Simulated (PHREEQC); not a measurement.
PHREEQC input (ion-association model, phreeqc.dat):

```
SOLUTION 1
  temp 90
  units mol/kgw
  pH 7 charge
  Li 0.1
  Si 0.00013
  C(4) 0.017
  Na 0.034
END
```

Output (species under 1e-10 mol/kgw left out):

```
Initial solution 1.

-----------------------------Solution composition------------------------------

	Elements           Molality       Moles

	C(4)              1.700e-02   1.700e-02
	Li                1.000e-01   1.000e-01
	Na                3.400e-02   3.400e-02
	Si                1.300e-04   1.300e-04

----------------------------Description of solution----------------------------

                                       pH  =  11.260      Charge balance
                                       pe  =   4.000
    Specific Conductance (µS/cm,  90°C)  = 57997
                        Density (g/cm³)  =   0.97004
                               Volume (L)  =   1.03523
                        Activity of water  =   0.996
                 Ionic strength (mol/kgw)  =   1.286e-01
                       Mass of water (kg)  =   1.000e+00
                 Total alkalinity (eq/kg)  =   1.340e-01
                       Total CO2 (mol/kg)  =   1.700e-02
                       Temperature (°C)  =  90.00
                  Electrical balance (eq)  =   2.578e-13
 Percent error, 100*(Cat-|An|)/(Cat+|An|)  =   0.00
                               Iterations  =   9
                                  Total H  = 1.111130e+02
                                  Total O  = 5.565774e+01

----------------------------Distribution of species----------------------------

                                               Log       Log       Log    mole V
   Species          Molality    Activity  Molality  Activity     Gamma  cm³/mol

   OH-             1.000e-01   7.128e-02    -1.000    -1.147    -0.147     -4.48
   H2O             5.551e+01   9.959e-01     1.744    -0.002     0.000     18.66
C(4)          1.700e-02
   NaCO3-          1.115e-02   8.234e-03    -1.953    -2.084    -0.132     -0.44
   CO3-2           5.667e-03   1.768e-03    -2.247    -2.753    -0.506     -9.33
   HCO3-           1.776e-04   1.327e-04    -3.751    -3.877    -0.126     25.95
   NaHCO3          9.079e-07   9.351e-07    -6.042    -6.029     0.013      1.80
   CO2             1.699e-09   1.750e-09    -8.770    -8.757     0.013     38.10
Li            1.000e-01
   Li+             1.000e-01   7.566e-02    -1.000    -1.121    -0.121     -2.27
Na            3.400e-02
   Na+             2.284e-02   1.695e-02    -1.641    -1.771    -0.130      0.64
   NaCO3-          1.115e-02   8.234e-03    -1.953    -2.084    -0.132     -0.44
   NaHCO3          9.079e-07   9.351e-07    -6.042    -6.029     0.013      1.80
O(0)          8.451e-08
   O2              4.225e-08   4.352e-08    -7.374    -7.361     0.013     33.54
Si            1.300e-04
   H3SiO4-         8.555e-05   6.183e-05    -4.068    -4.209    -0.141     27.49
   H2SiO4-2        4.397e-05   1.371e-05    -4.357    -4.863    -0.506     (0)
   H4SiO4          4.797e-07   4.941e-07    -6.319    -6.306     0.013     49.08

------------------------------Saturation indices-------------------------------

  Phase               SI** log IAP   log K(363 K,   1 atm)

  Chalcedony       -3.37     -6.30   -2.93  SiO2
  CO2(g)           -6.81     -8.76   -1.94  CO2
  H2(g)           -30.78    -33.90   -3.12  H2
  H2O(g)           -0.17     -0.00    0.16  H2O
  O2(g)            -4.25     -7.36   -3.11  O2
  Quartz           -3.11     -6.30   -3.19  SiO2
  SiO2(a)          -4.03     -6.30   -2.27  SiO2

**For a gas, SI = log10(fugacity). Fugacity = pressure * phi / 1 atm.
  For ideal gases, phi = 1.
```

This is a speciation only: nothing precipitates in the calculation. Away from 25 °C the constants follow the database's enthalpies or fits; those with neither stay at their 25 °C values. Rows of some solids may be left out of the saturation table. The pe isn't typed and stays at its default of 4, so the indices of metals, sulfur and redox gases mean little. Solids whose constants lack an enthalpy keep their 25 °C log K in the table.
